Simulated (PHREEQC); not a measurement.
PHREEQC input (ion-association model, phreeqc.dat):

```
SOLUTION 1
  temp 25
  units mol/kgw
  pH 7 charge
  S(6) 0.037
  Zn 0.037
  Cl 0.0108
  Fe(2) 0.0054
END
```

Output (species under 1e-10 mol/kgw left out):

```
Initial solution 1.

-----------------------------Solution composition------------------------------

	Elements           Molality       Moles

	Cl                1.080e-02   1.080e-02
	Fe(2)             5.400e-03   5.400e-03
	S(6)              3.700e-02   3.700e-02
	Zn                3.700e-02   3.700e-02

----------------------------Description of solution----------------------------

                                       pH  =   5.579      Charge balance
                                       pe  =   4.000
    Specific Conductance (µS/cm,  25°C)  = 4623
                        Density (g/cm³)  =   1.00353
                               Volume (L)  =   1.00312
                        Activity of water  =   0.999
                 Ionic strength (mol/kgw)  =   9.658e-02
                       Mass of water (kg)  =   1.000e+00
                 Total alkalinity (eq/kg)  =   2.403e-16
                       Temperature (°C)  =  25.00
                  Electrical balance (eq)  =   1.177e-12
 Percent error, 100*(Cat-|An|)/(Cat+|An|)  =   0.00
                               Iterations  =  12
                                  Total H  = 1.110124e+02
                                  Total O  = 5.565422e+01

----------------------------Distribution of species----------------------------

                                               Log       Log       Log    mole V
   Species          Molality    Activity  Molality  Activity     Gamma  cm³/mol

   H+              3.185e-06   2.633e-06    -5.497    -5.579    -0.083      0.00
   OH-             5.023e-09   3.839e-09    -8.299    -8.416    -0.117     -3.74
   H2O             5.551e+01   9.988e-01     1.744    -0.001     0.000     18.07
Cl            1.080e-02
   Cl-             1.054e-02   8.108e-03    -1.977    -2.091    -0.114     18.33
   ZnCl+           2.338e-04   1.805e-04    -3.631    -3.744    -0.113    -14.06
   FeCl+           2.095e-05   1.641e-05    -4.679    -4.785    -0.106     (0)
   ZnCl2           1.498e-06   1.532e-06    -5.824    -5.815     0.010    102.03
   ZnOHCl          8.235e-07   8.421e-07    -6.084    -6.075     0.010     (0)
   ZnCl3-          1.806e-08   1.394e-08    -7.743    -7.856    -0.113     16.50
   ZnCl4-2         1.489e-10   5.663e-11    -9.827   -10.247    -0.420    146.53
Fe(2)         5.400e-03
   Fe+2            3.625e-03   1.466e-03    -2.441    -2.834    -0.393    -21.47
   FeSO4           1.754e-03   1.793e-03    -2.756    -2.746     0.010     18.97
   FeCl+           2.095e-05   1.641e-05    -4.679    -4.785    -0.106     (0)
   FeOH+           2.239e-07   1.758e-07    -6.650    -6.755    -0.105     (0)
   FeHSO4+         3.963e-08   3.104e-08    -7.402    -7.508    -0.106     (0)
S(6)          3.700e-02
   SO4-2           1.824e-02   6.878e-03    -1.739    -2.163    -0.424     15.57
   ZnSO4           1.304e-02   1.333e-02    -1.885    -1.875     0.010     21.71
   Zn(SO4)2-2      1.981e-03   7.454e-04    -2.703    -3.128    -0.425    -11.37
   FeSO4           1.754e-03   1.793e-03    -2.756    -2.746     0.010     18.97
   HSO4-           2.248e-06   1.761e-06    -5.648    -5.754    -0.106     40.53
   FeHSO4+         3.963e-08   3.104e-08    -7.402    -7.508    -0.106     (0)
Zn            3.700e-02
   Zn+2            2.174e-02   8.269e-03    -1.663    -2.083    -0.420    -24.69
   ZnSO4           1.304e-02   1.333e-02    -1.885    -1.875     0.010     21.71
   Zn(SO4)2-2      1.981e-03   7.454e-04    -2.703    -3.128    -0.425    -11.37
   ZnCl+           2.338e-04   1.805e-04    -3.631    -3.744    -0.113    -14.06
   ZnOH+           4.391e-06   3.439e-06    -5.357    -5.464    -0.106     (0)
   ZnCl2           1.498e-06   1.532e-06    -5.824    -5.815     0.010    102.03
   ZnOHCl          8.235e-07   8.421e-07    -6.084    -6.075     0.010     (0)
   ZnCl3-          1.806e-08   1.394e-08    -7.743    -7.856    -0.113     16.50
   Zn(OH)2         1.465e-08   1.498e-08    -7.834    -7.825     0.010     (0)
   ZnCl4-2         1.489e-10   5.663e-11    -9.827   -10.247    -0.420    146.53

------------------------------Saturation indices-------------------------------

  Phase               SI** log IAP   log K(298 K,   1 atm)

  H2(g)           -19.21    -22.31   -3.10  H2
  H2O(g)           -1.50     -0.00    1.50  H2O
  Melanterite      -2.79     -5.00   -2.21  FeSO4:7H2O
  O2(g)           -44.87    -47.76   -2.89  O2
  Zn(OH)2(e)       -2.42      9.08   11.50  Zn(OH)2

**For a gas, SI = log10(fugacity). Fugacity = pressure * phi / 1 atm.
  For ideal gases, phi = 1.
```

Precipitation was switched off in this run. Species that the database lacks are ignored. Rows of some solids may be left out of the saturation table. The pe isn't typed and stays at its default of 4, so the indices of metals, sulfur and redox gases mean little. The printed conductance leaves out ions that have no diffusion coefficient in the database.
